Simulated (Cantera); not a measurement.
Cantera with NASA thermochemical tables; ideal gases at 1 bar, condensed phases pure. Values are per mole of reaction as written; species without (g) are pure solids or liquids, kept so even where they would boil at 1 bar.

Question: Between 2550 and 2900 K, where is each reaction favourable under standard conditions?
- Si2C(g) + C → 2 SiC

Answer: 
- Si2C(g) + C → 2 SiC: ΔG° is -172 kJ at 2550 K and -108 kJ at 2900 K; it stays negative (K > 1). ΔH° is -637 kJ and ΔS° -183 J/K at 2900 K.
